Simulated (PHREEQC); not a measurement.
Synthetic water in mg/kgw, 55 °C, pH 2.24, pe 8.8:

```csv
constituent,mg/kgw
Na,838
K,475
Ca,223
Mg,140
Cl,164
S(6) as SO4,3820
Ba,2.75
Cu(2),30.8
Pb,87.6
Si as SiO2,40.8
Al,0.74
Mn(2),16.7
```

Valence states are taken as typed.

The numbers come from PHREEQC with the ion-association model, phreeqc.dat.

| quantity | before | after |
|---|---|---|
| ionic strength (mol/kgw) | 0.0888 | 0.0932 |
| Na+ (mol/kgw) | 0.0349 | 0.0348 |
| SO4-2 (mol/kgw) | 0.0201 | 0.0227 |
| K+ (mol/kgw) | 0.0112 | 0.0113 |
| HSO4- (mol/kgw) | 0.0110 | 0.00859 |
| Ca+2 (mol/kgw) | 0.00335 | 0.00331 |
| SI of Chalcedony (SiO2) | +0.08 | +0.23 |
| SI of Gypsum (CaSO4:2H2O) | -0.39 | -0.37 |

What was changed between the two runs?
(A) all concentrations times 2 at the same typed pH
(B) Na from 838 to 419 mg/kgw
(C) temperature from 55 to 40 °C at the same typed pH

C, temperature from 55 to 40 °C at the same typed pH

This is a speciation only: nothing precipitates in the calculation. Some of these states are supersaturated (in Barite, Anglesite, for instance). At this temperature some constants are extrapolated from 25 °C, and those without enthalpy data are left unchanged.
